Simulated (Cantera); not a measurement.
Cantera with NASA thermochemical tables; ideal gases at 1 bar, condensed phases pure. Values are per mole of reaction as written; species without (g) are pure solids or liquids, kept so even where they would boil at 1 bar.

NH3(g) + 3 HgO → 3 Hg + 3 OH(g) + N(g)

```
T (K)  ΔH° (kJ)  ΔS° (J/K)  ΔG° (kJ)  log10 K
-----  --------  ---------  --------  -------
300           …          …         …        …
448       911.0      534.7     671.4   -78.29
523       910.7      534.1     631.4   -63.06
598       909.7      532.4     591.4   -51.65
673           …          …         …        …
748       906.3      527.3     511.9   -35.74
```

**Question.** What belongs in the gaps?

**Answer.** 
- 300, ΔH° (kJ): 909.1
- 300, ΔS° (J/K): 529.1
- 300, ΔG° (kJ): 750.3
- 300, log10 K: -130.64
- 673, ΔH° (kJ): 908.2
- 673, ΔS° (J/K): 530.0
- 673, ΔG° (kJ): 551.5
- 673, log10 K: -42.81
